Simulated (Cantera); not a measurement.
A freely propagating, adiabatic, planar premixed flame of CH₄ : H₂ : O₂ : N₂ = 1 : 0.075 : 3.13 : 11 (molar parts), equivalence ratio 0.65, unburnt at 475 K and 760 Torr; multicomponent transport, grid criteria slope 0.08 and curve 0.16, no radiation.

Computed with Cantera and GRI-Mech 3.0 (53 species, 325 reactions). Burning velocities carry a grid error of a few per cent, more on coarse grids.

Predict: laminar burning velocity; thermal thickness; peak x(CH₂CO); peak x(H₂O₂); peak x(O).


```
Item                          Value
------------------------  ---------
laminar burning velocity  52.7 cm/s
thermal thickness          0.478 mm
peak x(CH₂CO)               4.67e-5
peak x(H₂O₂)                2.87e-5
peak x(O)                   0.00355
```
